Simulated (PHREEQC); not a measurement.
Predominance of Al at 25 °C: total Al 0.005 mol/kgw, C(4) 0.00028, in an inert sodium salt; pH is set by adding NaOH or an inert acid, and the ionic strength runs from 0.026 to 0.068 mol/kgw over the map. No CO2 enters from the air. The second axis is log10 of total F in mol/kgw; Al is present as Al, under 0.21 atm of O2. Only these solids could form: Gibbsite.  Each point names the form that holds most of the Al.

The numbers come from PHREEQC with the ion-association model, wateq4f.dat.

```
log total F | pH from 2 to 12 in steps of 0.83
  -2.6 | b  b  b  a  a  a  a  a  a  a  a  a  c
 -3.02 | b  b  b  a  a  a  a  a  a  a  a  a  c
 -3.43 | b  b  b  a  a  a  a  a  a  a  a  a  c
 -3.85 | b  b  b  a  a  a  a  a  a  a  a  a  c
 -4.27 | b  b  b  a  a  a  a  a  a  a  a  a  c
 -4.68 | b  b  b  a  a  a  a  a  a  a  a  a  c
  -5.1 | b  b  b  a  a  a  a  a  a  a  a  a  c
 -5.52 | b  b  b  a  a  a  a  a  a  a  a  a  c
 -5.93 | b  b  b  a  a  a  a  a  a  a  a  a  c
 -6.35 | b  b  b  a  a  a  a  a  a  a  a  a  c
 -6.77 | b  b  b  a  a  a  a  a  a  a  a  a  c
 -7.18 | b  b  b  a  a  a  a  a  a  a  a  a  c
  -7.6 | b  b  b  a  a  a  a  a  a  a  a  a  c
```

Key: a = Gibbsite (solid), b = Al+3, c = Al(OH)4-.

Phases and species missing from the database can't appear, and slow reactions may keep a real system off this map. Fluoro complexes past AlF4- and FeF3 are missing from the database.
